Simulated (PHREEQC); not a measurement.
**Brackish or sea water (model solution)**

Model water analysis in mg/kgw, 25 °C, pH 7.07: Na 6870; K 2730; Ca 3.65; Mg 1830; Cl 17800; S(6) as SO4 1850; Alkalinity as HCO3 576; Br 441; Ba 2.75.

Cl is adjusted to close the charge balance.
Valence states are taken as typed.

Computed with PHREEQC (Pitzer model, pitzer.dat).

The ionic strength is 0.614 mol/kgw. The activity of water comes out as 0.985 and the specific conductance is 44200 µS/cm. The density is 1.019 g/cm³. The osmotic coefficient comes out as 0.897.

```tsv
species	molality	activity	log γ
Cl-	0.466	0.296	-0.197
Na+	0.299	0.212	-0.149
Mg+2	0.0752	0.0190	-0.597
K+	0.0698	0.0463	-0.178
SO4-2	0.0193	0.00180	-1.030
HCO3-	0.00927	0.00561	-0.218
Br-	0.00552	0.00362	-0.183
CO2	0.000980	0.00106	0.036
Ca+2	9.11e-5	2.15e-5	-0.627
MgCO3	4.87e-5	4.87e-5	0.000
CO3-2	3.44e-5	3.02e-6	-1.057
Ba+2	2.00e-5	3.92e-6	-0.708
MgOH+	3.58e-7	3.42e-7	-0.020
```

Precipitation was switched off in this run. The solution is supersaturated, for example in Barite, Magnesite (slow to form), so a real one may precipitate; this is no full list. Species that the database lacks are ignored.
